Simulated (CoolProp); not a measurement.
R1234ze(E) at 327.36 K and 0.937 MPa is compressed adiabatically to 3.04 MPa with isentropic efficiency 0.7. Each further row changes one setting.

Values from CoolProp's reference Helmholtz-energy equation of state, Thol 2016.

```json
[
 {"case": "as stated", "work (kJ/kg)": "(withheld)", "final temperature (K)": "385.8", "final density (kg/m³)": "(withheld)"},
 {"case": "efficiency 1", "work (kJ/kg)": "(withheld)", "final temperature (K)": "(withheld)", "final density (kg/m³)": "(withheld)"},
 {"case": "efficiency 0.65", "work (kJ/kg)": "(withheld)", "final temperature (K)": "(withheld)", "final density (kg/m³)": "(withheld)"}
]
```

Task: Complete the blanks.

Result: 
- as stated, work (kJ/kg): 30.6
- as stated, final density (kg/m³): 174
- efficiency 1, work (kJ/kg): 21.4
- efficiency 1, final temperature (K): 380.6
- efficiency 1, final density (kg/m³): 189
- efficiency 0.65, work (kJ/kg): 32.9
- efficiency 0.65, final temperature (K): 387.2
- efficiency 0.65, final density (kg/m³): 171
